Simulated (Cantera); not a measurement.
# Dilute partial oxidation

An isothermal, constant-pressure homogeneous reactor starts with 0.909 % CH₂O, 0.326 % O₂, 98.8 % N₂, at 1100 K and 1.38 atm.

Detailed kinetics in Cantera: GRI-Mech 3.0 (53 species, 325 reactions).

```csv
t (s),x CH₂O,x O₂,x NO,x H₂O₂,x O
3.00e-5,0.00909,0.00326,<1e-12,1.60e-9,3.95e-12
0.000103,0.00909,0.00326,<1e-12,1.99e-8,6.17e-12
0.000354,0.00908,0.00326,<1e-12,2.37e-7,1.75e-11
0.00122,0.00905,0.00325,<1e-12,4.82e-6,1.97e-10
0.00418,0.00462,0.00227,<1e-12,0.000259,3.39e-8
0.0144,1.05e-9,1.22e-6,6.18e-8,1.34e-10,7.79e-8
0.0493,1.99e-10,6.18e-9,6.09e-8,1.01e-11,1.11e-9
0.169,6.75e-11,1.83e-10,5.65e-8,<1e-12,6.21e-11
0.582,3.52e-11,8.99e-12,4.29e-8,<1e-12,4.31e-12
2.00,2.65e-11,<1e-12,2.37e-8,<1e-12,<1e-12
```
x: mole fraction; the columns are a selection and need not sum to one.

Equilibrium at this temperature and pressure: CH₂O 2.42e-11, O₂ <1e-12, NO <1e-12, H₂O₂ <1e-12, O <1e-12 (gas phase only).
